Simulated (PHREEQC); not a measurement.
Part of a PHREEQC output (ion-association model, wateq4f.dat) (species under 1e-09 mol/kgw left out):

```
Initial solution 1.

-----------------------------Solution composition------------------------------

	Elements           Molality       Moles

	C(4)              2.200e-02   2.200e-02
	Na                2.200e-02   2.200e-02
	S(-2)             2.300e-04   2.300e-04
	Tma               1.300e-03   1.300e-03

----------------------------Description of solution----------------------------

                                       pH  =   8.793      Charge balance
                                       pe  =   4.000
                        Activity of water  =   0.999
                 Ionic strength (mol/kgw)  =   2.383e-02
                       Mass of water (kg)  =   1.000e+00
                 Total alkalinity (eq/kg)  =   2.330e-02
                       Total CO2 (mol/kg)  =   2.200e-02
                       Temperature (°C)  =  25.00
                  Electrical balance (eq)  =  -7.806e-18
 Percent error, 100*(Cat-|An|)/(Cat+|An|)  =  -0.00
                               Iterations  =   7
                                  Total H  = 1.110335e+02
                                  Total O  = 5.557216e+01

----------------------------Distribution of species----------------------------

                                               Log       Log       Log    mole V
   Species          Molality    Activity  Molality  Activity     Gamma  cm³/mol

   OH-             7.252e-06   6.217e-06    -5.140    -5.206    -0.067     (0)
   H+              1.822e-09   1.609e-09    -8.739    -8.793    -0.054      0.00
   H2O             5.551e+01   9.992e-01     1.744    -0.000     0.000     18.07
C(4)          2.200e-02
   HCO3-           2.062e-02   1.788e-02    -1.686    -1.748    -0.062     (0)
   CO3-2           9.210e-04   5.213e-04    -3.036    -3.283    -0.247     (0)
   NaCO3-          2.088e-04   1.811e-04    -3.680    -3.742    -0.062     (0)
   NaHCO3          1.866e-04   1.877e-04    -3.729    -3.727     0.002     (0)
   CO2             6.439e-05   6.475e-05    -4.191    -4.189     0.002     (0)
Na            2.200e-02
   Na+             2.160e-02   1.866e-02    -1.665    -1.729    -0.064     (0)
   NaCO3-          2.088e-04   1.811e-04    -3.680    -3.742    -0.062     (0)
   NaHCO3          1.866e-04   1.877e-04    -3.729    -3.727     0.002     (0)
S(-2)         2.300e-04
   HS-             2.272e-04   1.948e-04    -3.643    -3.710    -0.067     (0)
   H2S             2.726e-06   2.741e-06    -5.565    -5.562     0.002     (0)
   S-2             2.608e-08   1.462e-08    -7.584    -7.835    -0.251     (0)
Tma           1.300e-03
   Tma+            1.300e-03   1.118e-03    -2.886    -2.952    -0.065     (0)

------------------------------Saturation indices-------------------------------

  Phase               SI** log IAP   log K(298 K,   1 atm)

  CO2(g)           -2.72     -4.19   -1.47  CO2
  H2(g)           -25.59    -28.74   -3.15  H2
  H2O(g)           -1.51     -0.00    1.51  H2O
  H2S(g)           -4.57     -5.56   -1.00  H2S
  Nahcolite        -2.93     -3.48   -0.55  NaHCO3
  Natron           -5.43     -6.74   -1.31  Na2CO3:10H2O
  O2(g)           -32.01    -34.91   -2.89  O2
  Sulfur           15.19      0.17  -15.03  S
  Thermonatrite    -6.87     -6.74    0.12  Na2CO3:H2O
  Trona            -9.42    -10.22   -0.80  NaHCO3:Na2CO3:2H2O

**For a gas, SI = log10(fugacity). Fugacity = pressure * phi / 1 atm.
  For ideal gases, phi = 1.
```

**Question.** What share of the S does its main species hold, and what mean charge does dissolved S carry?

**Answer.** HS- holds 99 % of the S; over all its species the charge per S is -0.99.

No solid was allowed to form. (CH3)4N+ isn't in the database: it is added as a free cation with an ion size of 4 Å. The polysulfide entries of wateq4f.dat were taken out for this run. Rows of some solids may be left out of the saturation table. The pe isn't typed and stays at its default of 4, so the indices of metals, sulfur and redox gases mean little.
